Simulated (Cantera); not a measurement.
A perfectly stirred reactor is fed with C2H4 : O2 : N2 = 0.0045 : 0.0055 : 1 (molar parts), equivalence ratio 2.5, at 2.76 atm; it is held at 1475 K, and followed from long to short residence time.

Detailed kinetics in Cantera: GRI-Mech 3.0 (53 species, 325 reactions). GRI-Mech 3.0 was tuned for natural gas; its chemistry of ethylene as a main component is partial and can be far from experiment.

### Question
What does this change do: temperature 1475 to 1175 K?

### Answer
| quantity | before | after |
|---|---|---|
| x(C2H4) at τ = 1.20 s | 4.26e-5 | 0.000505 |
| x(O2) at τ = 1.20 s | 0.000111 | 0.000337 |
| x(NO2) at τ = 1.20 s | 1.28e-11 | 4.48e-12 |
| x(CH2CO) at τ = 1.20 s | 4.84e-6 | 2.86e-5 |
| x(CH4) at τ = 1.20 s | 0.000325 | 0.000566 |
| x(C2H4) at τ = 11.0 ms | 0.000292 | 0.00197 |
| x(O2) at τ = 11.0 ms | 0.000684 | 0.00241 |
| x(NO2) at τ = 11.0 ms | 2.20e-10 | 4.01e-11 |
| x(CH2CO) at τ = 11.0 ms | 1.88e-5 | 0.000162 |
| x(CH4) at τ = 11.0 ms | 0.000195 | 0.000356 |
